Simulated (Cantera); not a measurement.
Input (Python, Cantera) and output of one run.

```python
import numpy as np
import cantera as ct

gas_names = [...]  # 151 gases of nasa_gas.yaml made of C, H, N, O, Si
cond_names = """
    C(gr) C6H6(L) C7H8(L) C8H18(L),n-octa H2O(s) H2O(L) Si(cr) Si(L) SiC(b) SiO2(Lqz) SiO2(hqz) SiO2(L)
    Si2N2O(s) Si3N4(a)
""".split()


# ... load() reads the species with a 1 bar reference pressure and builds the phases ...
atoms = {
    'Si2H6': {'Si': 2, 'H': 6},
    'CO2': {'C': 1, 'O': 2},
    'N2': {'N': 2},
}
top_T = {'C(gr)': 4500, 'SiC(b)': 3050, 'Si2N2O(s)': 2100, 'Si3N4(a)': 2400}  # K; cautious upper limits of use, not melting points


# ... equilibrate(T, P, feed) seeds the gas with the atoms and calls Mixture.equilibrate('TP', solver="vcs", rtol=1e-11, max_steps=5000) ...
results = []
P = 133.322  # Pa
for T in [923, 998, 1073, 1148, 1223, 1298, 1373, 1448, 1523, 1598, 1673]:
    for m in [0.5, 0.72, 1, 1.5, 2.2, 3.1, 4.5, 6.5, 9.3, 13, 19]:
        feed = {'Si2H6': 1, 'CO2': m, 'N2': 3.7}  # mol
        mix = equilibrate(T, P, feed)
        results.append((T, P, feed, dict(zip(mix.species_names, mix.species_moles))))

for T, P, feed, n in results:
    print(f"{T:7g} {feed['CO2']:10.4g}  " + (" + ".join(c for c in cond_names if n.get(c, 0) > 1e-12) or "gas only"))
```

Output:

```
    923        0.5  C(gr) + Si2N2O(s) + Si3N4(a)
    923       0.72  C(gr) + SiO2(hqz) + Si2N2O(s)
    923          1  C(gr) + SiO2(hqz) + Si2N2O(s)
    923        1.5  C(gr) + SiO2(hqz) + Si2N2O(s)
    923        2.2  C(gr) + SiO2(hqz)
    923        3.1  C(gr) + SiO2(hqz)
    923        4.5  SiO2(hqz)
    923        6.5  SiO2(hqz)
    923        9.3  SiO2(hqz)
    923         13  SiO2(hqz)
    923         19  SiO2(hqz)
    998        0.5  C(gr) + Si2N2O(s) + Si3N4(a)
    998       0.72  C(gr) + SiO2(hqz) + Si2N2O(s)
    998          1  C(gr) + SiO2(hqz) + Si2N2O(s)
    998        1.5  C(gr) + SiO2(hqz) + Si2N2O(s)
    998        2.2  C(gr) + SiO2(hqz)
    998        3.1  C(gr) + SiO2(hqz)
    998        4.5  SiO2(hqz)
    998        6.5  SiO2(hqz)
    998        9.3  SiO2(hqz)
    998         13  SiO2(hqz)
    998         19  SiO2(hqz)
   1073        0.5  C(gr) + Si2N2O(s) + Si3N4(a)
   1073       0.72  C(gr) + Si2N2O(s)
   1073          1  C(gr) + SiO2(hqz) + Si2N2O(s)
   1073        1.5  C(gr) + SiO2(hqz) + Si2N2O(s)
   1073        2.2  C(gr) + SiO2(hqz) + Si2N2O(s)
   1073        3.1  C(gr) + SiO2(hqz)
   1073        4.5  SiO2(hqz)
   1073        6.5  SiO2(hqz)
   1073        9.3  SiO2(hqz)
   1073         13  SiO2(hqz)
   1073         19  SiO2(hqz)
   1148        0.5  C(gr) + Si2N2O(s) + Si3N4(a)
   1148       0.72  C(gr) + Si2N2O(s)
   1148          1  Si2N2O(s)
   1148        1.5  SiO2(hqz) + Si2N2O(s)
   1148        2.2  SiO2(hqz) + Si2N2O(s)
   1148        3.1  SiO2(hqz) + Si2N2O(s)
   1148        4.5  SiO2(hqz)
   1148        6.5  SiO2(hqz)
   1148        9.3  SiO2(hqz)
   1148         13  SiO2(hqz)
   1148         19  SiO2(hqz)
   1223        0.5  C(gr) + SiC(b) + Si2N2O(s)
   1223       0.72  C(gr) + Si2N2O(s)
   1223          1  Si2N2O(s)
   1223        1.5  SiO2(hqz) + Si2N2O(s)
   1223        2.2  SiO2(hqz) + Si2N2O(s)
   1223        3.1  SiO2(hqz) + Si2N2O(s)
   1223        4.5  SiO2(hqz)
   1223        6.5  SiO2(hqz)
   1223        9.3  SiO2(hqz)
   1223         13  SiO2(hqz)
   1223         19  SiO2(hqz)
   1298        0.5  C(gr) + SiC(b) + Si2N2O(s)
   1298       0.72  C(gr) + Si2N2O(s)
   1298          1  Si2N2O(s)
   1298        1.5  SiO2(hqz) + Si2N2O(s)
   1298        2.2  SiO2(hqz) + Si2N2O(s)
   1298        3.1  SiO2(hqz) + Si2N2O(s)
   1298        4.5  SiO2(hqz)
   1298        6.5  SiO2(hqz)
   1298        9.3  SiO2(hqz)
   1298         13  SiO2(hqz)
   1298         19  SiO2(hqz)
   1373        0.5  C(gr) + SiC(b) + Si2N2O(s)
   1373       0.72  C(gr) + Si2N2O(s)
   1373          1  Si2N2O(s)
   1373        1.5  SiO2(hqz) + Si2N2O(s)
   1373        2.2  SiO2(hqz) + Si2N2O(s)
   1373        3.1  SiO2(hqz) + Si2N2O(s)
   1373        4.5  SiO2(hqz)
   1373        6.5  SiO2(hqz)
   1373        9.3  SiO2(hqz)
   1373         13  SiO2(hqz)
   1373         19  SiO2(hqz)
   1448        0.5  SiC(b) + Si2N2O(s)
   1448       0.72  SiC(b) + Si2N2O(s)
   1448          1  SiC(b) + Si2N2O(s)
   1448        1.5  SiO2(hqz) + Si2N2O(s)
   1448        2.2  SiO2(hqz) + Si2N2O(s)
   1448        3.1  SiO2(hqz) + Si2N2O(s)
   1448        4.5  SiO2(hqz)
   1448        6.5  SiO2(hqz)
   1448        9.3  SiO2(hqz)
   1448         13  SiO2(hqz)
   1448         19  SiO2(hqz)
   1523        0.5  SiC(b) + Si2N2O(s)
   1523       0.72  SiC(b) + Si2N2O(s)
   1523          1  SiC(b) + Si2N2O(s)
   1523        1.5  SiO2(hqz) + Si2N2O(s)
   1523        2.2  SiO2(hqz) + Si2N2O(s)
   1523        3.1  SiO2(hqz) + Si2N2O(s)
   1523        4.5  SiO2(hqz)
   1523        6.5  SiO2(hqz)
   1523        9.3  SiO2(hqz)
   1523         13  SiO2(hqz)
   1523         19  SiO2(hqz)
   1598        0.5  SiC(b) + Si2N2O(s)
   1598       0.72  SiC(b) + Si2N2O(s)
   1598          1  SiC(b) + Si2N2O(s)
   1598        1.5  Si2N2O(s)
   1598        2.2  SiO2(hqz)
   1598        3.1  SiO2(hqz)
   1598        4.5  SiO2(hqz)
   1598        6.5  SiO2(hqz)
   1598        9.3  SiO2(hqz)
   1598         13  SiO2(hqz)
   1598         19  SiO2(hqz)
   1673        0.5  SiC(b) + Si2N2O(s)
   1673       0.72  SiC(b) + Si2N2O(s)
   1673          1  SiC(b) + Si2N2O(s)
   1673        1.5  SiC(b)
   1673        2.2  SiO2(hqz)
   1673        3.1  SiO2(hqz)
   1673        4.5  SiO2(hqz)
   1673        6.5  SiO2(hqz)
   1673        9.3  SiO2(hqz)
   1673         13  SiO2(hqz)
   1673         19  SiO2(hqz)
```

Equilibrium computed with Cantera from the NASA thermochemical tables; the gas is ideal and each condensed phase is pure. The feed counts by its element totals alone. N2 is the only nitrogen source here; it is nearly inert below about 1500 K, so the nitride shown seldom forms there in practice. Mutual solubility and eutectic melting of coexisting phases are not modelled. The tables hold silica as quartz up to 1696 K and as liquid above; real silica turns to tridymite and cristobalite and melts near 1996 K.
